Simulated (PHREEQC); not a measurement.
**Reverse-osmosis reject: speciation**

Model water analysis in mmol/kgw, 25 °C, pH 6.63:

| constituent | mmol/kgw |
|---|---|
| Na | 91.3 |
| K | 0.000455 |
| Ca | 18 |
| Mg | 2.08 |
| Cl | 128 |
| S(6) | 1.21 |
| Alkalinity (meq/kgw) | 0.0276 |
| Ba | 0.02 |
| Sr | 0.0614 |

Cl is adjusted to close the charge balance.
Valence states are taken as typed.

Equilibrium calculation in PHREEQC: Pitzer model, pitzer.dat.

Each row changes one thing in this solution. Precipitation was switched off in this run.

```tsv
case	HCO3- (mol/kgw)	CO2 (mol/kgw)	CO3-2 (mol/kgw)	HSO4- (mol/kgw)	MgOH+ (mol/kgw)	MgCO3 (mol/kgw)	SI of Barite (BaSO4)	SI of Gypsum (CaSO4:2H2O)
as made	2.78e-5	1.17e-5	1.92e-8	7.36e-9	5.26e-9	2.76e-9	+1.04	-1.23
pH from 6.63 to 7.13 at the same alkalinity	2.73e-5	3.64e-6	5.97e-8	2.33e-9	…	8.60e-9	+1.04	-1.23
all concentrations times 2 at the same typed pH	5.53e-5	2.12e-5	…	1.04e-8	8.53e-9	8.71e-9	+1.36	-0.88
temperature from 25 to 15 °C at the same typed pH	2.78e-5	1.38e-5	1.52e-8	5.71e-9	2.16e-9	1.98e-9	+1.15	-1.21
```

Question: What belongs in the gaps?

Answer: 
- pH from 6.63 to 7.13 at the same alkalinity, MgOH+ (mol/kgw): 1.66e-8
- all concentrations times 2 at the same typed pH, CO3-2 (mol/kgw): 5.60e-8

Species that the database lacks are ignored. Some of these states are supersaturated (in Barite, for instance).
